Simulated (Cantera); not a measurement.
Standard-state values (1 bar) from the NASA 1993 polynomials, evaluated with Cantera. Values are per mole of reaction as written; species without (g) are pure solids or liquids, kept so even where they would boil at 1 bar. NbO: taken at fixed stoichiometry.

N2(g) + NbO = N2O(g) + Nb

| T (K) | ΔH° (kJ) | ΔS° (J/K) | ΔG° (kJ) | log10 K |
|---|---|---|---|---|
| 600 | 499.9 | 15.5 | 490.6 | -42.71 |
| 750 | 499.6 | 15.1 | 488.3 | -34.01 |
| 900 | 499.4 | 14.9 | 486.1 | -28.21 |
| 1050 | 499.3 | 14.7 | 483.8 | -24.07 |
| 1200 | 499.1 | 14.6 | 481.7 | -20.97 |
| 1350 | 498.9 | 14.4 | 479.5 | -18.55 |
| 1500 | [?] | [?] | [?] | [?] |
| 1650 | [?] | [?] | [?] | [?] |

**Question.** Fill in the missing entries.

**Answer.** 
- 1500, ΔH° (kJ): 498.6
- 1500, ΔS° (J/K): 14.2
- 1500, ΔG° (kJ): 477.3
- 1500, log10 K: -16.62
- 1650, ΔH° (kJ): 498.4
- 1650, ΔS° (J/K): 14.0
- 1650, ΔG° (kJ): 475.2
- 1650, log10 K: -15.04
